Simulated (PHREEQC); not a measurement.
Part of a PHREEQC output (ion-association model, wateq4f.dat) (species under 1e-09 mol/kgw left out):

```
Initial solution 1.

-----------------------------Solution composition------------------------------

	Elements           Molality       Moles

	F                 1.400e-01   1.400e-01

----------------------------Description of solution----------------------------

                                       pH  =   2.150      Charge balance
                                       pe  =   4.000
                        Activity of water  =   0.998
                 Ionic strength (mol/kgw)  =   7.732e-03
                       Mass of water (kg)  =   1.000e+00
                 Total alkalinity (eq/kg)  =  -1.400e-01
                       Temperature (°C)  =  70.00
                  Electrical balance (eq)  =  -5.368e-11
 Percent error, 100*(Cat-|An|)/(Cat+|An|)  =  -0.00
                               Iterations  =   9
                                  Total H  = 1.111524e+02
                                  Total O  = 5.550622e+01

----------------------------Distribution of species----------------------------

                                               Log       Log       Log    mole V
   Species          Molality    Activity  Molality  Activity     Gamma  cm³/mol

   H+              7.732e-03   7.072e-03    -2.112    -2.150    -0.039      0.00
   H2O             5.551e+01   9.976e-01     1.744    -0.001     0.000     18.43
F             1.400e-01
   HF              1.172e-01   1.174e-01    -0.931    -0.930     0.001     (0)
   H2F2            6.222e-03   6.233e-03    -2.206    -2.205     0.001     (0)
   F-              5.108e-03   4.611e-03    -2.292    -2.336    -0.044     (0)
   HF2-            2.624e-03   2.369e-03    -2.581    -2.625    -0.044     (0)

------------------------------Saturation indices-------------------------------

  Phase               SI** log IAP   log K(343 K,   1 atm)

  H2(g)           -12.30    -15.62   -3.32  H2
  H2O(g)           -0.50     -0.00    0.50  H2O
  O2(g)           -45.43    -48.52   -3.09  O2

**For a gas, SI = log10(fugacity). Fugacity = pressure * phi / 1 atm.
  For ideal gases, phi = 1.
```

**Question.** What share of the F does its main species hold, and what mean charge does dissolved F carry?

**Answer.** HF holds 84 % of the F; over all its species the charge per F is -0.06.

This is a speciation only: nothing precipitates in the calculation. wateq4f.dat counts part of the HF as a dimer, H2F2, which phreeqc.dat doesn't know; its constant is uncertain. Constants without temperature data keep their 25 °C values here. Rows of some solids may be left out of the saturation table. The pe isn't typed and stays at its default of 4, so the indices of metals, sulfur and redox gases mean little. Solids whose constants lack an enthalpy keep their 25 °C log K in the table.
